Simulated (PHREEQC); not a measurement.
Part of a PHREEQC output (ion-association model, phreeqc.dat) (species under 1e-09 mol/kgw left out):

```
Initial solution 1.

-----------------------------Solution composition------------------------------

	Elements           Molality       Moles

	C(4)              1.200e-03   1.200e-03
	Cl                1.500e-04   1.500e-04
	K                 1.350e-03   1.350e-03
	Na                1.100e-03   1.100e-03

----------------------------Description of solution----------------------------

                                       pH  =  10.491      Charge balance
                                       pe  =   4.000
    Specific Conductance (µS/cm,  25°C)  = 339
                        Density (g/cm³)  =   0.99719
                               Volume (L)  =   1.00298
                        Activity of water  =   1.000
                 Ionic strength (mol/kgw)  =   3.192e-03
                       Mass of water (kg)  =   1.000e+00
                 Total alkalinity (eq/kg)  =   2.300e-03
                       Total CO2 (mol/kg)  =   1.200e-03
                       Temperature (°C)  =  25.00
                  Electrical balance (eq)  =   5.730e-15
 Percent error, 100*(Cat-|An|)/(Cat+|An|)  =   0.00
                               Iterations  =   8
                                  Total H  = 1.110132e+02
                                  Total O  = 5.551015e+01

----------------------------Distribution of species----------------------------

                                               Log       Log       Log    mole V
   Species          Molality    Activity  Molality  Activity     Gamma  cm³/mol

   OH-             3.337e-04   3.135e-04    -3.477    -3.504    -0.027     -4.08
   H2O             5.551e+01   9.999e-01     1.744    -0.000     0.000     18.07
C(4)          1.200e-03
   CO3-2           7.544e-04   5.927e-04    -3.122    -3.227    -0.105     -5.18
   HCO3-           4.334e-04   4.080e-04    -3.363    -3.389    -0.026     24.71
   NaCO3-          1.201e-05   1.129e-05    -4.920    -4.947    -0.027     -1.00
   NaHCO3          2.346e-07   2.348e-07    -6.630    -6.629     0.000      1.80
   CO2             2.959e-08   2.962e-08    -7.529    -7.528     0.000     34.43
Cl            1.500e-04
   Cl-             1.500e-04   1.410e-04    -3.824    -3.851    -0.027     18.10
K             1.350e-03
   K+              1.350e-03   1.269e-03    -2.870    -2.897    -0.027      9.03
Na            1.100e-03
   Na+             1.088e-03   1.023e-03    -2.963    -2.990    -0.027     -1.44
   NaCO3-          1.201e-05   1.129e-05    -4.920    -4.947    -0.027     -1.00
   NaHCO3          2.346e-07   2.348e-07    -6.630    -6.629     0.000      1.80

------------------------------Saturation indices-------------------------------

  Phase               SI** log IAP   log K(298 K,   1 atm)

  CO2(g)           -6.06     -7.53   -1.47  CO2
  H2(g)           -29.03    -32.13   -3.10  H2
  H2O(g)           -1.50     -0.00    1.50  H2O
  Halite           -8.41     -6.84    1.57  NaCl
  O2(g)           -25.22    -28.12   -2.89  O2
  Sylvite          -7.65     -6.75    0.90  KCl

**For a gas, SI = log10(fugacity). Fugacity = pressure * phi / 1 atm.
  For ideal gases, phi = 1.
```

Task: What share of the C does its main species hold, and what mean charge does dissolved C carry?

Result: CO3-2 holds 63 % of the C; over all its species the charge per C is -1.63.

Precipitation was switched off in this run. Complexes and solids missing from the database can't appear. Rows of some solids may be left out of the saturation table. The pe isn't typed and stays at its default of 4, so the indices of metals, sulfur and redox gases mean little.
